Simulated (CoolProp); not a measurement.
The fluid at 298.15 K and 2.19 MPa (gas) is heated at constant pressure to 419.1 K. The same conditions are run with several fluids, on thermodynamics alone (safety and materials aside).

Values from CoolProp's reference Helmholtz-energy equation of state of each fluid (ethylene: Smukala 2000; nitrogen: Span 2000; CH3F (R41): Lemmon 2006; CHF3 (R23): Penoncello 2003; CF4 (R14): Platzer 1990). The equations of Platzer and Polt are older, rougher fits.

```json
[
 {"fluid": "ethylene", "heat (kJ/kg)": "230", "final density (kg/m³)": "18.4"},
 {"fluid": "nitrogen", "heat (kJ/kg)": "?", "final density (kg/m³)": "17.5"},
 {"fluid": "CH3F (R41)", "heat (kJ/kg)": "?", "final density (kg/m³)": "?"},
 {"fluid": "CHF3 (R23)", "heat (kJ/kg)": "?", "final density (kg/m³)": "?"},
 {"fluid": "CF4 (R14)", "heat (kJ/kg)": "?", "final density (kg/m³)": "?"}
]
```

Some entries are withheld; supply them.


- nitrogen, heat (kJ/kg): 129
- CH3F (R41), heat (kJ/kg): 178
- CH3F (R41), final density (kg/m³): 22.7
- CHF3 (R23), heat (kJ/kg): 113
- CHF3 (R23), final density (kg/m³): 46.2
- CF4 (R14), heat (kJ/kg): 97.7
- CF4 (R14), final density (kg/m³): 56.1
